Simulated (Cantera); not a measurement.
A perfectly stirred reactor is fed with 2.43 % C2H6, 8.87 % O2, 88.7 % N2, equivalence ratio 0.96, at 11.8 atm; it is adiabatic with a 625 K inlet, and is followed from long to short residence time, starting on the burning branch (τ in s: 0.15, 0.048, 0.016, 0.0051, 0.0016, 0.00054, 0.00017, 5.7e-05, 1.8e-05).

Computed with Cantera and GRI-Mech 3.0 (53 species, 325 reactions). The pressure lies above the range GRI-Mech 3.0 was tuned for (to about 10 atm).

x: mole fraction; the columns are a selection and need not sum to one.

```
τ (s)    T (K)   x C2H6     x O2   x CH2O    x N2O      x O   x C2H2      x OH
-------  -----  -------  -------  -------  -------  -------  -------  --------
0.15      1604  8.69e-7  0.00376  2.27e-7  6.24e-7  3.78e-6  9.31e-6  0.000109
0.048     1601  2.03e-6  0.00394  5.54e-7  8.24e-7  6.96e-6  1.56e-5  0.000144
0.016     1596  4.63e-6  0.00430  1.42e-6  8.88e-7  1.24e-5  2.45e-5  0.000183
0.0051    1584  1.15e-5  0.00508  4.10e-6  8.20e-7  2.12e-5  3.80e-5  0.000219
0.0016    1551      ___      ___      ___      ___      ___      ___       ___
0.00054    625   0.0243   0.0887   <1e-12   <1e-12   <1e-12   <1e-12    <1e-12
0.00017    625   0.0243   0.0887   <1e-12   <1e-12   <1e-12   <1e-12    <1e-12
5.7e-5     625   0.0243   0.0887   <1e-12   <1e-12   <1e-12   <1e-12    <1e-12
1.8e-5     625   0.0243   0.0887   <1e-12   <1e-12   <1e-12   <1e-12    <1e-12
```

Task: What belongs in the gaps?

Result: 
- 0.0016, x C2H6: 3.83e-5
- 0.0016, x O2: 0.00733
- 0.0016, x CH2O: 1.49e-5
- 0.0016, x N2O: 6.82e-7
- 0.0016, x O: 2.86e-5
- 0.0016, x C2H2: 6.28e-5
- 0.0016, x OH: 0.000193
